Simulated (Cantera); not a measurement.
Input: 1 mol Si, 3.7 mol HBr, 0.29 mol H₂, held at 20.0 Pa.

These are equilibrium values from Cantera (NASA tables, ideal gas, pure condensed phases), not measurements of a reactor. Candidate condensed phases: Br₂, Si; 19 gas species. The numbers say what is thermodynamically allowed, not how fast it happens.

Task: Which condensed phases are stable at each of these points (T (K)): 898, 948, 998, 1048, 1098, 1148, 1198, 1248, 1298, 1348?

Result: 
| T (K) | condensed phases | Si condensed (%) |
|---|---|---|
| 898 | Si(s) | 12.1 |
| 948 | Si(s) | 13.0 |
| 998 | Si(s) | 11.7 |
| 1048 | Si(s) | 6.1 |
| 1098 | gas only | 0.0 |
| 1148 | gas only | 0.0 |
| 1198 | gas only | 0.0 |
| 1248 | gas only | 0.0 |
| 1298 | gas only | 0.0 |
| 1348 | gas only | 0.0 |

From 898 K to 1048 K the condensed part is Si(s). From 1098 K to 1348 K nothing is condensed.
